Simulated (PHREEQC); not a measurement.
PHREEQC input (ion-association model, phreeqc.dat):

```
SOLUTION 1
  temp 20
  units mol/kgw
  pH 7 charge
  Cl 0.42
  Li 0.24
END
```

Output:

```
Initial solution 1.

-----------------------------Solution composition------------------------------

	Elements           Molality       Moles

	Cl                4.200e-01   4.200e-01
	Li                2.400e-01   2.400e-01

----------------------------Description of solution----------------------------

                                       pH  =   0.857      Charge balance
                                       pe  =   4.000
    Specific Conductance (µS/cm,  20°C)  = 67544
                        Density (g/cm³)  =   1.00729
                               Volume (L)  =   1.00937
                        Activity of water  =   0.986
                 Ionic strength (mol/kgw)  =   4.200e-01
                       Mass of water (kg)  =   1.000e+00
                 Total alkalinity (eq/kg)  =  -1.800e-01
                       Temperature (°C)  =  20.00
                  Electrical balance (eq)  =  -2.295e-12
 Percent error, 100*(Cat-|An|)/(Cat+|An|)  =  -0.00
                               Iterations  =   7
                                  Total H  = 1.111924e+02
                                  Total O  = 5.550622e+01

----------------------------Distribution of species----------------------------

                                               Log       Log       Log    mole V
   Species          Molality    Activity  Molality  Activity     Gamma  cm³/mol

   H+              1.800e-01   1.389e-01    -0.745    -0.857    -0.113      0.00
   OH-             7.490e-14   4.858e-14   -13.126   -13.314    -0.188     -3.32
   H2O             5.551e+01   9.857e-01     1.744    -0.006     0.000     18.05
Cl            4.200e-01
   Cl-             4.200e-01   2.788e-01    -0.377    -0.555    -0.178     18.45
H(0)          2.609e-13
   H2              1.304e-13   1.437e-13   -12.885   -12.843     0.042     28.61
Li            2.400e-01
   Li+             2.400e-01   1.722e-01    -0.620    -0.764    -0.144     -0.73
O(0)          0.000e+00
   O2              0.000e+00   0.000e+00   -68.390   -68.348     0.042     29.98

------------------------------Saturation indices-------------------------------

  Phase               SI** log IAP   log K(293 K,   1 atm)

  H2(g)            -9.75    -12.84   -3.09  H2
  H2O(g)           -1.64     -0.01    1.63  H2O
  O2(g)           -65.49    -68.35   -2.85  O2

**For a gas, SI = log10(fugacity). Fugacity = pressure * phi / 1 atm.
  For ideal gases, phi = 1.
```

No solid was allowed to form. Rows of some solids may be left out of the saturation table. The pe isn't typed and stays at its default of 4, so the indices of metals, sulfur and redox gases mean little.
